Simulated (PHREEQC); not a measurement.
A solution holds 23 mmol/kgw MgSO4, at 25 °C. Closed to the air; pH follows from the charge balance.

The numbers come from PHREEQC with the ion-association model, wateq4f.dat.

Task: Give the saturation index SI = log(IAP/K) of Epsomite (MgSO4:7H2O), Brucite (Mg(OH)2), before anything precipitates. Which could form?

Result: Epsomite -2.26; Brucite -5.36. All of them are undersaturated.

A positive SI says that a solid can form, not how fast.
